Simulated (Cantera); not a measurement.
Feed: 1 mol Si2H6, a varied amount of NO, 33 mol N2, 0.78 mol O3, equilibrated at 0.100 bar.

Equilibrium computed with Cantera from the NASA thermochemical tables; the gas is ideal and each condensed phase is pure. Candidate condensed phases: H2O, Si, SiO2, Si2N2O, Si3N4; 35 gas species. The feed counts by its element totals alone. Mutual solubility and eutectic melting of coexisting phases are not modelled. The tables hold silica as quartz up to 1696 K and as liquid above; real silica turns to tridymite and cristobalite and melts near 1996 K. Rates play no part.

Q: What condenses at these points (T in K, n(NO) in mol): (1700, 1.5); (1750, 2.4); (1800, 1.5); (1950, 1.2); (1675, 0.94)?

A: 
| T (K) | n(NO) in mol | condensed phases | Si condensed (%) |
|---|---|---|---|
| 1700 | 1.5 | SiO2 | 91.9 |
| 1750 | 2.4 | SiO2 | 100.0 |
| 1800 | 1.5 | SiO2 | 91.3 |
| 1950 | 1.2 | SiO2 | 73.7 |
| 1675 | 0.94 | SiO2 + Si2N2O | 94.1 |
